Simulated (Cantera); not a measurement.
An isothermal, constant-pressure homogeneous reactor starts with 1.25 % C2H6, 2.31 % O2, 96.4 % N2, at 1450 K and 101000 Pa.

Model: GRI-Mech 3.0 (53 species, 325 reactions), integrated in Cantera. The temperature is held fixed by assumption; the heat of reaction is taken as removed at once.

One state of this run: x C2H6 = 5.92e-8; x O2 = 3.15e-9; x HCO = 4.35e-11; x NO = 2.62e-7; x O = 1.33e-12; x H2 = 0.0162. x: mole fraction; the columns are a selection and need not sum to one.

Q: Which value of t (s) does it belong to?
A) 0.00715
B) 1.45
C) 50.0
D) 0.247

A: B, 1.45
